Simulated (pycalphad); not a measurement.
## Phase fractions of Al-2.849Si-4.316C (wt.%)

CALPHAD calculation (pycalphad, COST 507 light-alloy database (1999)), 1 atm. These are 1990s assessments: newer ones move some temperatures and phases. Phase fractions are per mole of atoms.

```csv
T (°C),liquid,AL4C3,AL8SIC7,fcc,AL4SIC4,diamond (Si)
1577,0.795,0.205,-,-,-,-
1502,0.790,0.210,-,-,-,-
1427,0.787,0.213,-,-,-,-
1352,0.786,0.214,-,-,-,-
1277,0.786,0.214,-,-,-,-
1202,0.785,0.215,-,-,-,-
1127,0.785,0.215,-,-,-,-
1052,0.785,0.215,-,-,-,-
977,0.785,0.215,-,-,-,-
902,0.785,0.215,-,-,-,-
827,0.787,0.111,0.102,-,-,-
752,0.789,0.009,0.202,-,-,-
677,0.789,-,0.211,-,-,-
602,-,-,0.098,0.791,0.111,-
527,-,-,0.046,0.792,0.162,-
452,-,-,0.006,0.793,0.201,-
377,-,-,0.211,0.778,-,0.011
302,-,-,0.211,0.777,-,0.012
227,-,-,0.211,0.777,-,0.013
```

Database names, with the compositions (at.%) that they take in these runs: AL4C3: Al 57 C 43; AL8SIC7: Al 50 C 44 Si 6; AL4SIC4: Al 44 C 44 Si 11.
